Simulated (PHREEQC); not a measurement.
Part of a PHREEQC output (ion-association model, wateq4f.dat) (species under 1e-09 mol/kgw left out):

```
Initial solution 1.

-----------------------------Solution composition------------------------------

	Elements           Molality       Moles

	Ca                9.669e-04   9.669e-04
	Cl                1.700e-03   1.700e-03
	F                 3.800e-06   3.800e-06
	Fe(3)             9.342e-04   9.342e-04
	K                 8.656e-03   8.656e-03
	Mg                1.648e-03   1.648e-03
	Na                1.590e-03   1.590e-03
	S(6)              8.756e-03   8.756e-03

----------------------------Description of solution----------------------------

                                       pH  =   3.240
                                       pe  =   8.900
                        Activity of water  =   1.000
                 Ionic strength (mol/kgw)  =   2.456e-02
                       Mass of water (kg)  =   1.000e+00
                 Total alkalinity (eq/kg)  =  -2.369e-03
                       Temperature (°C)  =  25.00
                  Electrical balance (eq)  =  -4.388e-04
 Percent error, 100*(Cat-|An|)/(Cat+|An|)  =  -1.40
                               Iterations  =   8
                                  Total H  = 1.110137e+02
                                  Total O  = 5.554164e+01

----------------------------Distribution of species----------------------------

                                               Log       Log       Log    mole V
   Species          Molality    Activity  Molality  Activity     Gamma  cm³/mol

   H+              6.526e-04   5.754e-04    -3.185    -3.240    -0.055      0.00
   H2O             5.551e+01   9.996e-01     1.744    -0.000     0.000     18.07
Ca            9.669e-04
   Ca+2            6.795e-04   3.819e-04    -3.168    -3.418    -0.250     (0)
   CaSO4           2.863e-04   2.879e-04    -3.543    -3.541     0.002     (0)
   CaHSO4+         1.128e-06   9.705e-07    -5.948    -6.013    -0.065     (0)
Cl            1.700e-03
   Cl-             1.700e-03   1.455e-03    -2.770    -2.837    -0.067     (0)
   FeCl+2          8.773e-07   4.885e-07    -6.057    -6.311    -0.254     (0)
   FeCl2+          3.691e-09   3.176e-09    -8.433    -8.498    -0.065     (0)
F             3.800e-06
   FeF+2           3.547e-06   1.975e-06    -5.450    -5.704    -0.254     (0)
   F-              1.310e-07   1.121e-07    -6.883    -6.950    -0.068     (0)
   HF              9.621e-08   9.676e-08    -7.017    -7.014     0.002     (0)
   FeF2+           1.020e-08   8.815e-09    -7.991    -8.055    -0.064     (0)
   MgF+            5.377e-09   4.631e-09    -8.269    -8.334    -0.065     (0)
Fe(3)         9.342e-04
   FeSO4+          5.330e-04   4.604e-04    -3.273    -3.337    -0.064     (0)
   FeOH+2          2.239e-04   1.247e-04    -3.650    -3.904    -0.254     (0)
   Fe(OH)2+        8.282e-05   7.171e-05    -4.082    -4.144    -0.063     (0)
   Fe(SO4)2-       4.423e-05   3.805e-05    -4.354    -4.420    -0.065     (0)
   Fe+3            3.448e-05   1.111e-05    -4.462    -4.954    -0.492     (0)
   Fe2(OH)2+4      4.645e-06   4.183e-07    -5.333    -6.379    -1.045     (0)
   FeF+2           3.547e-06   1.975e-06    -5.450    -5.704    -0.254     (0)
   FeHSO4+2        1.295e-06   7.094e-07    -5.888    -6.149    -0.261     (0)
   FeCl+2          8.773e-07   4.885e-07    -6.057    -6.311    -0.254     (0)
   Fe3(OH)4+5      2.695e-07   6.267e-09    -6.569    -8.203    -1.634     (0)
   Fe(OH)3         1.596e-08   1.605e-08    -7.797    -7.795     0.002     (0)
   FeF2+           1.020e-08   8.815e-09    -7.991    -8.055    -0.064     (0)
   FeCl2+          3.691e-09   3.176e-09    -8.433    -8.498    -0.065     (0)
K             8.656e-03
   K+              8.435e-03   7.223e-03    -2.074    -2.141    -0.067     (0)
   KSO4-           2.214e-04   1.917e-04    -3.655    -3.717    -0.063     (0)
Mg            1.648e-03
   Mg+2            1.097e-03   6.252e-04    -2.960    -3.204    -0.244     (0)
   MgSO4           5.505e-04   5.536e-04    -3.259    -3.257     0.002     (0)
   MgF+            5.377e-09   4.631e-09    -8.269    -8.334    -0.065     (0)
Na            1.590e-03
   Na+             1.560e-03   1.345e-03    -2.807    -2.871    -0.064     (0)
   NaSO4-          2.942e-05   2.547e-05    -4.531    -4.594    -0.063     (0)
S(6)          8.756e-03
   SO4-2           6.800e-03   3.778e-03    -2.168    -2.423    -0.255     (0)
   MgSO4           5.505e-04   5.536e-04    -3.259    -3.257     0.002     (0)
   FeSO4+          5.330e-04   4.604e-04    -3.273    -3.337    -0.064     (0)
   CaSO4           2.863e-04   2.879e-04    -3.543    -3.541     0.002     (0)
   HSO4-           2.454e-04   2.114e-04    -3.610    -3.675    -0.065     (0)
   KSO4-           2.214e-04   1.917e-04    -3.655    -3.717    -0.063     (0)
   Fe(SO4)2-       4.423e-05   3.805e-05    -4.354    -4.420    -0.065     (0)
   NaSO4-          2.942e-05   2.547e-05    -4.531    -4.594    -0.063     (0)
   FeHSO4+2        1.295e-06   7.094e-07    -5.888    -6.149    -0.261     (0)
   CaHSO4+         1.128e-06   9.705e-07    -5.948    -6.013    -0.065     (0)

------------------------------Saturation indices-------------------------------

  Phase               SI** log IAP   log K(298 K,   1 atm)

  Brucite         -13.56      3.28   16.84  Mg(OH)2
  Epsomite         -3.49     -5.63   -2.14  MgSO4:7H2O
  Fe(OH)2.7Cl.3     5.98      2.94   -3.04  Fe(OH)2.7Cl0.3
  Fe(OH)3(a)       -0.13      4.77    4.89  Fe(OH)3
  Fluorite         -6.72    -17.32  -10.60  CaF2
  Goethite          5.77      4.77   -1.00  FeOOH
  Gypsum           -1.26     -5.84   -4.58  CaSO4:2H2O
  H2(g)           -24.28    -27.43   -3.15  H2
  H2O(g)           -1.51     -0.00    1.51  H2O
  Halite           -7.29     -5.71    1.58  NaCl
  Hematite         13.54      9.53   -4.01  Fe2O3
  Jarosite(ss)      7.18     -2.65   -9.83  (K0.77Na0.03H0.2)Fe3(SO4)2(OH)6
  Jarosite-K        6.80     -2.41   -9.21  KFe3(SO4)2(OH)6
  Jarosite-Na       2.14     -3.14   -5.28  NaFe3(SO4)2(OH)6
  JarositeH         1.88     -3.51   -5.39  (H3O)Fe3(SO4)2(OH)6
  Maghemite         3.15      9.53    6.39  Fe2O3
  Mirabilite       -7.05     -8.17   -1.11  Na2SO4:10H2O
  O2(g)           -34.63    -37.52   -2.89  O2
  Portlandite     -19.74      3.06   22.80  Ca(OH)2
  Thenardite       -7.99     -8.17   -0.18  Na2SO4

**For a gas, SI = log10(fugacity). Fugacity = pressure * phi / 1 atm.
  For ideal gases, phi = 1.
```

Q: What share of the F does its main species hold, and what mean charge does dissolved F carry?

A: FeF+2 holds 93 % of the F; over all its species the charge per F is 1.84.

No solid was allowed to form. The solution is supersaturated, for example in Jarosite-K, Jarosite-Na, so a real one may precipitate; this is no full list. Fluoro complexes past AlF4- and FeF3 are missing from the database. Rows of some solids may be left out of the saturation table.
